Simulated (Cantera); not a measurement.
Input (Python, Cantera) and output of one run.

```python
import numpy as np
import cantera as ct

gas_names = """
    C CCL CCL2 CCL3 CCL4 CH CHCL CHCL3 CH2 CH2CL2 CH3 CH3CL CH4 C2 C2CL2 C2CL4 C2CL6 C2H C2HCL
    C2H2,acetylene C2H2,vinylidene C2H3,vinyl C2H4 C2H5 C2H6 C3 C3H3,propargyl C3H4,allene C3H4,propyne
    C3H4,cyclo- C3H5,allyl C3H6,propylene C3H6,cyclo- C3H7,n-propyl C3H7,i-propyl C3H8 C4 C4H2
    C4H4,1,3-cyclo- C4H6,butadiene C4H6,2-butyne C4H6,cyclo- C4H8,1-butene C4H8,cis2-buten
    C4H8,tr2-butene C4H8,isobutene C4H8,cyclo- C4H9,n-butyl C4H9,i-butyl C4H9,s-butyl C4H9,t-butyl
    C4H10,isobutane C4H10,n-butane C5 C5H6,1,3cyclo- C5H8,cyclo- C5H10,1-pentene C5H10,cyclo-
    C5H11,pentyl C5H11,t-pentyl C5H12,n-pentane C5H12,i-pentane CH3C(CH3)2CH3 C6H2 C6H5,phenyl C6H6
    C6H10,cyclo- C6H12,1-hexene C6H12,cyclo- C6H13,n-hexyl C7H7,benzyl C7H8 C7H14,1-heptene
    C7H15,n-heptyl C7H16,n-heptane C8H8,styrene C8H10,ethylbenz C8H16,1-octene C8H17,n-octyl
    C8H18,isooctane C8H18,n-octane C9H19,n-nonyl C10H8,naphthale C10H21,n-decyl C12H9,o-bipheny
    C12H10,bipheny CL CL2 H HCL H2 Si SiC SiC2 SiC4H12 SiCL SiCL2 SiCL3 SiCL4 SiH SiHCL3 SiH2 SiH2CL2
    SiH3 SiH3CL SiH4 Si2 Si2C Si3
""".split()
cond_names = """
    C(gr) C6H6(L) C7H8(L) C8H18(L),n-octa Si(cr) Si(L) SiC(b)
""".split()


def load(file, names, dense=False):
    # The tables refer to 1 bar. Condensed volumes are neglected.
    table = {s.name: s for s in ct.Species.list_from_file(file)}
    out = []
    for n in names:
        d = dict(table[n].input_data)
        d["thermo"] = dict(d["thermo"], **{"reference-pressure": 1e5})
        if dense:
            d["equation-of-state"] = {"model": "constant-volume", "density": "1e6 g/cm^3"}
        out.append(ct.Species.from_dict(d))
    return out


gas = ct.Solution(thermo="ideal-gas", species=load("nasa_gas.yaml", gas_names))
cond = {s.name: ct.Solution(thermo="fixed-stoichiometry", species=[s], name=s.name)
        for s in load("nasa_condensed.yaml", cond_names, dense=True)}
atoms = {
    'SiH2Cl2': {'Si': 1, 'H': 2, 'CL': 2},
    'C3H8': {'C': 3, 'H': 8},
    'H2': {'H': 2},
}
top_T = {'C(gr)': 4500, 'SiC(b)': 3050}  # K; cautious upper limits of use, not melting points


def equilibrate(T, P, feed):
    n = {}
    for name, mol in feed.items():
        for a, k in atoms[name].items():
            n[a] = n.get(a, 0.0) + k * mol
    gas.TPX = T, P, n
    mass = sum(n.values()) * gas.mean_molecular_weight
    gas.equilibrate("TP")
    valid = [c for c in cond.values() if c.min_temp <= T <= top_T.get(c.name, c.max_temp)]
    mix = ct.Mixture([(gas, mass / gas.mean_molecular_weight)] + [(c, 0.0) for c in valid])
    mix.T, mix.P = T, P
    mix.equilibrate("TP", solver="vcs", rtol=1e-11, max_steps=5000)
    return mix


results = []
feed = {'SiH2Cl2': 1, 'C3H8': 0.17, 'H2': 1000}  # mol
P = 1900  # Pa
for T in [900, 1100, 1300, 1500, 1700, 1900, 2100, 2300, 2500]:
    mix = equilibrate(T, P, feed)
    results.append((T, P, feed, dict(zip(mix.species_names, mix.species_moles))))

top = {s: max(r[3][s] / sum(r[3][g] for g in gas_names) for r in results) for s in gas_names}
cols = sorted((s for s in top if top[s] > 0.0001), key=lambda s: -top[s])[:8]
seen = [c for c in cond_names if any(r[3].get(c, 0) > 1e-12 for r in results)]
print("log10 of partial pressures in bar; condensed amounts in mol")
print(f"{'T/K':>10s}" + "".join(f"{s[:9]:>10s}" for s in cols + seen))
for T, P, feed, n in results:
    ng = sum(n[g] for g in gas_names)
    print(f"{T:10.4g}" + "".join(f"{np.log10(max(n[s] / ng * P / 1e5, 1e-99)):10.3f}" for s in cols)
          + "".join(f"{n.get(c, 0):10.4g}" for c in seen))
```

Result:

```
log10 of partial pressures in bar; condensed amounts in mol
       T/K        H2         H       HCL        Si C2H2,acet        CL    Si(cr)     Si(L)    SiC(b)
       900    -1.722   -10.793    -4.495   -18.352   -19.639   -13.577    0.3926         0    0.5091
      1100    -1.722    -8.449    -4.426   -13.626   -15.722   -11.200    0.4814         0    0.5094
      1300    -1.722    -6.817    -4.426   -10.364   -13.019    -9.595    0.4798         0    0.5096
      1500    -1.722    -5.615    -4.427    -7.978   -11.042    -8.414    0.4754         0    0.5096
      1700    -1.723    -4.693    -4.428    -6.168    -9.514    -7.508         0    0.4165    0.5094
      1900    -1.725    -3.963    -4.429    -5.132    -7.538    -6.789         0         0    0.4992
      2100    -1.732    -3.373    -4.435    -4.796    -5.360    -6.209         0         0         0
      2300    -1.753    -2.891    -4.459    -4.769    -5.350    -5.740         0         0         0
      2500    -1.802    -2.500    -4.517    -4.780    -5.375    -5.367         0         0         0
```

Cantera equilibrium calculation (NASA polynomials, part measured and part estimated; ideal gas, pure solids and liquids). Mutual solubility and eutectic melting of coexisting phases are not modelled. Gases not in the tables: Si2H6 and higher silanes.
